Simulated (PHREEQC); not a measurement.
PHREEQC input (ion-association model, phreeqc.dat):

```
SOLUTION 1
  temp 25
  units mmol/kgw
  pH 7 charge
  S(6) 28.3
  Fe(2) 5.3
  F 14
  Na 60
END
```

Output (species under 1e-10 mol/kgw left out):

```
Initial solution 1.

-----------------------------Solution composition------------------------------

	Elements           Molality       Moles

	F                 1.400e-02   1.400e-02
	Fe(2)             5.300e-03   5.300e-03
	Na                6.000e-02   6.000e-02
	S(6)              2.830e-02   2.830e-02

----------------------------Description of solution----------------------------

                                       pH  =   6.774      Charge balance
                                       pe  =   4.000
    Specific Conductance (µS/cm,  25°C)  = 5987
                        Density (g/cm³)  =   1.00138
                               Volume (L)  =   1.00327
                        Activity of water  =   0.998
                 Ionic strength (mol/kgw)  =   9.027e-02
                       Mass of water (kg)  =   1.000e+00
                 Total alkalinity (eq/kg)  =  -7.230e-18
                       Temperature (°C)  =  25.00
                  Electrical balance (eq)  =   2.359e-16
 Percent error, 100*(Cat-|An|)/(Cat+|An|)  =   0.00
                               Iterations  =   5
                                  Total H  = 1.110124e+02
                                  Total O  = 5.561942e+01

----------------------------Distribution of species----------------------------

                                               Log       Log       Log    mole V
   Species          Molality    Activity  Molality  Activity     Gamma  cm³/mol

   H+              2.030e-07   1.684e-07    -6.693    -6.774    -0.081      0.00
   OH-             7.800e-08   6.001e-08    -7.108    -7.222    -0.114     -3.76
   H2O             5.551e+01   9.983e-01     1.744    -0.001     0.000     18.07
F             1.400e-02
   F-              1.356e-02   1.043e-02    -1.868    -1.982    -0.114     -1.06
   NaF             2.657e-04   2.713e-04    -3.576    -3.567     0.009      7.26
   FeF+            1.693e-04   1.332e-04    -3.771    -3.875    -0.104     (0)
   HF              2.581e-06   2.635e-06    -5.588    -5.579     0.009     12.50
   HF2-            1.340e-07   1.055e-07    -6.873    -6.977    -0.104     22.31
Fe(2)         5.300e-03
   Fe+2            3.099e-03   1.277e-03    -2.509    -2.894    -0.385    -21.49
   FeSO4           2.029e-03   2.072e-03    -2.693    -2.684     0.009     18.97
   FeF+            1.693e-04   1.332e-04    -3.771    -3.875    -0.104     (0)
   FeOH+           3.032e-06   2.394e-06    -5.518    -5.621    -0.103     (0)
   FeHSO4+         2.914e-09   2.293e-09    -8.536    -8.640    -0.104     (0)
   Fe(OH)2         1.183e-10   1.208e-10    -9.927    -9.918     0.009     (0)
Na            6.000e-02
   Na+             5.713e-02   4.519e-02    -1.243    -1.345    -0.102     -1.11
   NaSO4-          2.601e-03   2.066e-03    -2.585    -2.685    -0.100     16.16
   NaF             2.657e-04   2.713e-04    -3.576    -3.567     0.009      7.26
S(6)          2.830e-02
   SO4-2           2.367e-02   9.123e-03    -1.626    -2.040    -0.414     15.53
   NaSO4-          2.601e-03   2.066e-03    -2.585    -2.685    -0.100     16.16
   FeSO4           2.029e-03   2.072e-03    -2.693    -2.684     0.009     18.97
   HSO4-           1.898e-07   1.494e-07    -6.722    -6.826    -0.104     40.52
   FeHSO4+         2.914e-09   2.293e-09    -8.536    -8.640    -0.104     (0)

------------------------------Saturation indices-------------------------------

  Phase               SI** log IAP   log K(298 K,   1 atm)

  H2(g)           -21.60    -24.70   -3.10  H2
  H2O(g)           -1.50     -0.00    1.50  H2O
  Melanterite      -2.73     -4.94   -2.21  FeSO4:7H2O
  O2(g)           -40.09    -42.99   -2.89  O2

**For a gas, SI = log10(fugacity). Fugacity = pressure * phi / 1 atm.
  For ideal gases, phi = 1.
```

Precipitation was switched off in this run. Species that the database lacks are ignored. Fluoro complexes past AlF4- and FeF3 are missing from the database. Rows of some solids may be left out of the saturation table. The pe isn't typed and stays at its default of 4, so the indices of metals, sulfur and redox gases mean little.
